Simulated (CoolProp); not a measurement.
The fluid at 293.15 K and 2.33 MPa expands adiabatically to 0.229 MPa with isentropic efficiency 0.7. The same conditions are run with several fluids, on thermodynamics alone (safety and materials aside).

Computed with CoolProp (reference Helmholtz-energy equation of state of each fluid (nitrous oxide: Lemmon 2006; ethylene: Smukala 2000; CHF3 (R23): Penoncello 2003; fluorine: de Reuck 1990)).

### Question
Rank nitrous oxide, ethylene, CHF3 (R23), fluorine by work (kJ/kg), highest first.

### Answer
ethylene (97.0), fluorine (75.9), nitrous oxide (62.7), CHF3 (R23) (38.6)

| fluid | final temperature (K) | final phase | final density (kg/m³) |
|---|---|---|---|
| nitrous oxide | 199.6 | two-phase, vapour fraction 0.981 | 6.49 |
| ethylene | 197.4 | gas | 4.11 |
| CHF3 (R23) | 206.5 | two-phase, vapour fraction 0.992 | 10.1 |
| fluorine | 194.5 | gas | 5.41 |
